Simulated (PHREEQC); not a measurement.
A solution holds 0.0013 mol/kgw CsOH, 9.8e-05 mol/kgw H3BO3 and 0.017 mol/kgw Na2CO3, at 20 °C. Closed to the air; pH follows from the charge balance.

All values are PHREEQC results (ion-association model, wateq4f.dat), not measurements.

Task: Give the saturation index SI = log(IAP/K) of Natron (Na2CO3:10H2O), Nahcolite (NaHCO3), before anything precipitates. Which could form?

Result: Natron -3.86; Nahcolite -4.19. All of them are undersaturated. (pH 11.38.)
